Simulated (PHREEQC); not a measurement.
PHREEQC input (ion-association model, wateq4f.dat):

```
SOLUTION 1
  temp 25
  units mol/kgw
  pH 7 charge
  K 0.0057
  Cl 0.0024
END
```

Output:

```
Initial solution 1.

-----------------------------Solution composition------------------------------

	Elements           Molality       Moles

	Cl                2.400e-03   2.400e-03
	K                 5.700e-03   5.700e-03

----------------------------Description of solution----------------------------

                                       pH  =  11.483      Charge balance
                                       pe  =   4.000
                        Activity of water  =   1.000
                 Ionic strength (mol/kgw)  =   5.700e-03
                       Mass of water (kg)  =   1.000e+00
                 Total alkalinity (eq/kg)  =   3.300e-03
                       Temperature (°C)  =  25.00
                  Electrical balance (eq)  =  -4.380e-17
 Percent error, 100*(Cat-|An|)/(Cat+|An|)  =  -0.00
                               Iterations  =   8
                                  Total H  = 1.110157e+02
                                  Total O  = 5.550952e+01

----------------------------Distribution of species----------------------------

                                               Log       Log       Log    mole V
   Species          Molality    Activity  Molality  Activity     Gamma  cm³/mol

   OH-             3.300e-03   3.041e-03    -2.481    -2.517    -0.035     (0)
   H+              3.538e-12   3.291e-12   -11.451   -11.483    -0.031      0.00
   H2O             5.551e+01   9.998e-01     1.744    -0.000     0.000     18.07
Cl            2.400e-03
   Cl-             2.400e-03   2.212e-03    -2.620    -2.655    -0.035     (0)
H(0)          1.531e-34
   H2              7.657e-35   7.667e-35   -34.116   -34.115     0.001     (0)
K             5.700e-03
   K+              5.700e-03   5.254e-03    -2.244    -2.279    -0.035     (0)
O(0)          1.416e-24
   O2              7.080e-25   7.090e-25   -24.150   -24.149     0.001     (0)

------------------------------Saturation indices-------------------------------

  Phase               SI** log IAP   log K(298 K,   1 atm)

  H2(g)           -30.97    -34.12   -3.15  H2
  H2O(g)           -1.51     -0.00    1.51  H2O
  O2(g)           -21.26    -24.15   -2.89  O2

**For a gas, SI = log10(fugacity). Fugacity = pressure * phi / 1 atm.
  For ideal gases, phi = 1.
```

Precipitation was switched off in this run. Rows of some solids may be left out of the saturation table. The pe isn't typed and stays at its default of 4, so the indices of metals, sulfur and redox gases mean little.
